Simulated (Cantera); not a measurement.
Mixture: C2H4 : O2 : N2 = 1 : 2.31 : 11.8 (molar parts), equivalence ratio 1.3, at 100000 Pa, adiabatic and at constant volume. Ignition delay is the time to a rise of 400 K.

Detailed kinetics in Cantera: GRI-Mech 3.0 (53 species, 325 reactions). GRI-Mech 3.0 was tuned for natural gas; its chemistry of ethylene as a main component is partial and can be far from experiment. Where the delays flatten at high temperature, the 400 K rule measures the pace of heat release, not the induction time.

**Question.** Predict: delay at 1200 K; delay at 1350 K; delay at 1500 K; delay at 1650 K; delay at 1800 K; apparent activation energy between 1650 and 1800 K.

**Answer.** 
```json
{
  "delay at 1200 K": "0.514 ms",
  "delay at 1350 K": "75.6 µs",
  "delay at 1500 K": "33.5 µs",
  "delay at 1650 K": "19.3 µs",
  "delay at 1800 K": "12.6 µs",
  "apparent activation energy between 1650 and 1800 K": "71 kJ/mol"
}
```
